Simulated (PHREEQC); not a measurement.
Part of a PHREEQC output (ion-association model, phreeqc.dat) (species under 1e-09 mol/kgw left out):

```
Initial solution 1.

-----------------------------Solution composition------------------------------

	Elements           Molality       Moles

	Cu(2)             1.400e-03   1.400e-03
	Na                4.800e-05   4.800e-05
	S(6)              1.448e-03   1.448e-03

----------------------------Description of solution----------------------------

                                       pH  =   4.384      Charge balance
                                       pe  =   4.000
    Specific Conductance (µS/cm,  25°C)  = 322
                        Density (g/cm³)  =   0.99728
                               Volume (L)  =   1.00295
                        Activity of water  =   1.000
                 Ionic strength (mol/kgw)  =   5.034e-03
                       Mass of water (kg)  =   1.000e+00
                 Total alkalinity (eq/kg)  =  -4.800e-05
                       Temperature (°C)  =  25.00
                  Electrical balance (eq)  =   4.207e-17
 Percent error, 100*(Cat-|An|)/(Cat+|An|)  =   0.00
                               Iterations  =   9
                                  Total H  = 1.110125e+02
                                  Total O  = 5.551201e+01

----------------------------Distribution of species----------------------------

                                               Log       Log       Log    mole V
   Species          Molality    Activity  Molality  Activity     Gamma  cm³/mol

   H+              4.424e-05   4.130e-05    -4.354    -4.384    -0.030      0.00
   H2O             5.551e+01   1.000e+00     1.744    -0.000     0.000     18.07
Cu(2)         1.400e-03
   Cu+2            1.224e-03   9.140e-04    -2.912    -3.039    -0.127    -26.49
   CuSO4           1.753e-04   1.755e-04    -3.756    -3.756     0.001     13.09
   CuOH+           2.388e-07   2.213e-07    -6.622    -6.655    -0.033     (0)
   Cu2(OH)2+2      2.904e-08   2.143e-08    -7.537    -7.669    -0.132     (0)
   Cu(OH)2         1.118e-08   1.119e-08    -7.952    -7.951     0.001     (0)
Na            4.800e-05
   Na+             4.778e-05   4.432e-05    -4.321    -4.353    -0.033     -1.42
   NaSO4-          2.250e-07   2.089e-07    -6.648    -6.680    -0.032     14.07
S(6)          1.448e-03
   SO4-2           1.268e-03   9.406e-04    -2.897    -3.027    -0.130     14.66
   CuSO4           1.753e-04   1.755e-04    -3.756    -3.756     0.001     13.09
   HSO4-           4.075e-06   3.777e-06    -5.390    -5.423    -0.033     40.31
   NaSO4-          2.250e-07   2.089e-07    -6.648    -6.680    -0.032     14.07

------------------------------Saturation indices-------------------------------

  Phase               SI** log IAP   log K(298 K,   1 atm)

  H2(g)           -16.82    -19.92   -3.10  H2
  H2O(g)           -1.50     -0.00    1.50  H2O
  O2(g)           -49.65    -52.54   -2.89  O2

**For a gas, SI = log10(fugacity). Fugacity = pressure * phi / 1 atm.
  For ideal gases, phi = 1.
```

Q: What share of the Cu does its main species hold, and what mean charge does dissolved Cu carry?

A: Cu+2 holds 87 % of the Cu; over all its species the charge per Cu is 1.75.

Precipitation was switched off in this run. Complexes and solids missing from the database can't appear. Rows of some solids may be left out of the saturation table. The pe isn't typed and stays at its default of 4, so the indices of metals, sulfur and redox gases mean little.
